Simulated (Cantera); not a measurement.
Reactions in the system C-Cl-Fe-H

Source: NASA polynomial tables (part measured, part estimated), evaluated in Cantera. Values are per mole of reaction as written; species without (g) are pure solids or liquids, kept so even where they would boil at 1 bar.

6 FeCl3(g) + C6H6(g) = 3 CCl4(g) + 6 Fe + 3 CH2Cl2(g)

| T (K) | ΔH° (kJ) | ΔS° (J/K) | ΔG° (kJ) | log10 K |
|---|---|---|---|---|
| 350 | 862.9 | -427.1 | 1012.4 | -151.09 |
| 425 | 864.8 | -422.2 | 1044.2 | -128.34 |
| 500 | 867.8 | -415.8 | 1075.7 | -112.37 |
| 575 | 871.6 | -408.8 | 1106.6 | -100.53 |
| 650 | 876.1 | -401.4 | 1137.0 | -91.37 |
| 725 | 881.3 | -393.8 | 1166.8 | -84.07 |
| 800 | 887.5 | -385.7 | 1196.1 | -78.09 |
| 875 | 895.1 | -376.7 | 1224.7 | -73.11 |
| 950 | 904.8 | -366.0 | 1252.5 | -68.87 |
| 1025 | 918.8 | -351.9 | 1279.5 | -65.20 |
| 1100 | 938.4 | -333.3 | 1305.1 | -61.97 |

2 CH3Cl(g) + 6 FeCl3 = 2 CCl4(g) + 6 FeCl2(g) + 3 H2(g)

```
T (K)  ΔH° (kJ)  ΔS° (J/K)  ΔG° (kJ)  log10 K  condensed phases
-----  --------  ---------  --------  -------  ----------------
350      1519.1     1474.1    1003.2  -149.71          FeCl3(s)
425      1511.4     1454.4     893.3  -109.79          FeCl3(s)
500      1499.7     1429.0     785.2   -82.02          FeCl3(s)
575      1484.8     1401.2     679.0   -61.68          FeCl3(s)
650      1205.9      920.0     607.9   -48.85          FeCl3(l)
725      1185.2      889.9     540.1   -38.91          FeCl3(l)
800      1164.3      862.4     474.4   -30.97          FeCl3(l)
875      1143.1      837.1     410.6   -24.51          FeCl3(l)
950      1121.7      813.7     348.8   -19.18          FeCl3(l)
1025     1100.2      791.9     288.6   -14.70          FeCl3(l)
1100     1078.7      771.6     229.9   -10.92          FeCl3(l)
```

3 CH4(g) + Fe2Cl6(g) = 2 Fe + 3 CH2Cl2(g) + 6 H(g)

```tsv
T (K)	ΔH° (kJ)	ΔS° (J/K)	ΔG° (kJ)	log10 K
350	1902.6	466.3	1739.4	-259.59
425	1907.0	477.5	1704.0	-209.43
500	1911.7	487.9	1667.8	-174.23
575	1916.7	497.2	1630.8	-148.15
650	1921.8	505.5	1593.2	-128.03
725	1926.8	512.8	1555.0	-112.03
800	1931.9	519.5	1516.3	-99.00
875	1937.1	525.7	1477.1	-88.18
950	1942.7	531.8	1437.5	-79.04
1025	1949.4	538.6	1397.4	-71.21
1100	1957.7	546.4	1356.6	-64.42
```
